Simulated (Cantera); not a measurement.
A freely propagating, adiabatic, planar premixed flame of CH4 : O2 : N2 = 1 : 1.54 : 4.77 (molar parts), unburnt at 400 K and 6.60 bar; mixture-averaged transport, grid criteria slope 0.08 and curve 0.16, no radiation.

Computed with Cantera and GRI-Mech 3.0 (53 species, 325 reactions). Burning velocities carry a grid error of a few per cent, more on coarse grids.

Task: What does this change do: O2 1.54 to 1.2 parts?

Result: 
```json
[
 {"quantity": "laminar burning velocity", "before": "28.6 cm/s", "after": "7.13 cm/s"},
 {"quantity": "thermal thickness", "before": "0.116 mm", "after": "0.396 mm"},
 {"quantity": "peak x(C2H4)", "before": "0.00178", "after": "0.00271"},
 {"quantity": "peak x(CH2CO)", "before": "0.000442", "after": "0.000647"},
 {"quantity": "peak x(O)", "before": "0.000136", "after": "4.91e-6"},
 {"quantity": "peak x(H2O2)", "before": "5.82e-5", "after": "7.55e-5"}
]
```

Task: What does this change do: CH4 1 to 0.76 parts?

Result: 
| quantity | before | after |
|---|---|---|
| laminar burning velocity | 28.6 cm/s | 44.0 cm/s |
| thermal thickness | 0.116 mm | 0.0794 mm |
| peak x(C2H4) | 0.00178 | 0.000783 |
| peak x(CH2CO) | 0.000442 | 0.000225 |
| peak x(O) | 0.000136 | 0.00203 |
| peak x(H2O2) | 5.82e-5 | 7.15e-5 |
